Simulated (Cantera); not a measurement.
A closed system holds: 1 mol Al, a varied amount of CO, 200 mol N2, equilibrated at 4800 Pa.

These are equilibrium values from Cantera (NASA tables, ideal gas, pure condensed phases), not measurements of a reactor. Candidate condensed phases: Al, AlN, Al2O3, C; 32 gas species. Mutual solubility and eutectic melting of coexisting phases are not modelled. Condensed phases not in the tables: aluminium oxynitride. Equilibrium is a limit: real reactors are often held back by kinetics, nucleation or transport.

Q: What condenses at these points (T in °C, n(CO) in mol): (1525, 16); (1225, 19); (1075, 3.3); (1750, 19); (1075, 12); (1525, 19); (1375, 6.2)?

A: 
| T (°C) | n(CO) in mol | condensed phases | Al condensed (%) |
|---|---|---|---|
| 1525 | 16 | AlN | 99.4 |
| 1225 | 19 | AlN | 100.0 |
| 1075 | 3.3 | AlN + Al2O3 + C | 100.0 |
| 1750 | 19 | AlN + C | 30.1 |
| 1075 | 12 | Al2O3 + C | 100.0 |
| 1525 | 19 | AlN | 99.4 |
| 1375 | 6.2 | AlN | 100.0 |
